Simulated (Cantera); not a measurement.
Cantera run:

```python
import numpy as np
import cantera as ct

gas_names = """
    H2O2 H N2O
""".split()
cond_names = """
    CrN(s) Cr2N(s)
""".split()


def load(file, names, dense=False):
    # The tables refer to 1 bar. Condensed volumes are neglected.
    table = {s.name: s for s in ct.Species.list_from_file(file)}
    out = []
    for n in names:
        d = dict(table[n].input_data)
        d["thermo"] = dict(d["thermo"], **{"reference-pressure": 1e5})
        if dense:
            d["equation-of-state"] = {"model": "constant-volume", "density": "1e6 g/cm^3"}
        out.append(ct.Species.from_dict(d))
    return out


species = {s.name: s for s in load("nasa_gas.yaml", gas_names) + load("nasa_condensed.yaml", cond_names)}
# Each term lists the table entries of one substance; the one whose range holds T is used.
reactions = {
    'H2O2(g) + 8 CrN = 2 H(g) + 2 N2O(g) + 4 Cr2N':
        [(-1, ['H2O2']), (-8, ['CrN(s)']), (2, ['H']), (2, ['N2O']), (4, ['Cr2N(s)'])],
}


def pick(names, T):
    return next(species[n] for n in names if species[n].thermo.min_temp <= T <= species[n].thermo.max_temp)


results = []
for label, terms in reactions.items():
    print(label)
    print("     T/K   dH/kJ  dS/(J/K)   dG/kJ   log10 K")
    for T in [623, 648, 673, 698, 723, 748, 773, 798, 823, 848, 873]:
        used = [(nu, pick(names, T)) for nu, names in terms]
        dH = sum(nu * s.thermo.h(T) for nu, s in used) / 1e6
        dS = sum(nu * s.thermo.s(T) for nu, s in used) / 1e3
        dG = dH - T * dS / 1e3
        logK = -dG * 1e6 / (ct.gas_constant * T * np.log(10))
        results.append((label, T, dH, dS, dG, logK, [s.name for _, s in used]))
        print(f"{T:8g} {dH:8.1f} {dS:8.1f} {dG:8.1f} {logK:8.2f}")
```

Output:

```
H2O2(g) + 8 CrN = 2 H(g) + 2 N2O(g) + 4 Cr2N
     T/K   dH/kJ  dS/(J/K)   dG/kJ   log10 K
     623   1166.3    381.6    928.6   -77.86
     648   1166.4    381.7    919.1   -74.08
     673   1166.6    382.0    909.5   -70.59
     698   1166.7    382.2    900.0   -67.35
     723   1166.9    382.5    890.4   -64.33
     748   1167.2    382.8    880.8   -61.51
     773   1167.4    383.1    871.3   -58.87
     798   1167.7    383.5    861.7   -56.40
     823   1168.1    384.0    852.1   -54.08
     848   1168.5    384.4    842.5   -51.89
     873   1168.9    385.0    832.9   -49.83
```

Cantera with NASA thermochemical tables; ideal gases at 1 bar, condensed phases pure. Condensed species are held in their standard states even where they would react or evaporate.
